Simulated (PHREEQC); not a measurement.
## Phosphoric acid bath: an equilibrium model

Solution (25 °C): 0.019 mol H3PO4, 0.13 mol HNO3 and 2e-05 mol H4SiO4 per kg of water. Closed to the air; pH follows from the charge balance.

All values are PHREEQC results (ion-association model, phreeqc.dat), not measurements.

### Question
Give the saturation index SI = log(IAP/K) of Chalcedony (SiO2), Quartz (SiO2), SiO2(a) (SiO2), before anything precipitates. Which could form?

### Answer
Chalcedony -1.13; Quartz -0.70; SiO2(a) -1.97. All of them are undersaturated. (pH 0.97.)

A positive SI says that a solid can form, not how fast.
